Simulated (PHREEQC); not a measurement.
A solution holds 0.06 mol (NH4)2SiF6 per kg of water, at 25 °C. Closed to the air; pH follows from the charge balance.

The numbers come from PHREEQC with the ion-association model, phreeqc.dat.

Task: Give the saturation index SI = log(IAP/K) of Quartz (SiO2), SiO2(a) (SiO2), Chalcedony (SiO2), before anything precipitates. Which could form?

Result: Quartz +0.89; SiO2(a) -0.38; Chalcedony +0.46. Supersaturated: Quartz, Chalcedony. (pH 3.10.)

SiF6-2 is the database's only silicon fluoride.

A positive SI says that a solid can form, not how fast.
